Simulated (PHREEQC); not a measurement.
**Reverse-osmosis permeate: speciation**

A made-up water analysis in mmol/kgw, 25 °C, pH 6.86, pe 10.1: Na 0.128; K 0.0927; Ca 0.278; Mg 0.0216; Cl 0.432; S(6) 0.106; Alkalinity (meq/kgw) 0.162; Pb 0.000915; Ba 0.024.

Valence states are taken as typed.

Equilibrium calculation in PHREEQC: ion-association model, phreeqc.dat.

This is a speciation only: nothing precipitates in the calculation.

**Question.** Predict the specific conductance, charge-balance error.

**Answer.** specific conductance 103 µS/cm; charge-balance error 3.9 %.

**Question.** In which forms is Ba present?

**Answer.** Ba+2 96 %, BaSO4 3.6 % of the Ba.

Examples of supersaturated solids here: Barite. Others may be too. Complexes and solids missing from the database can't appear.
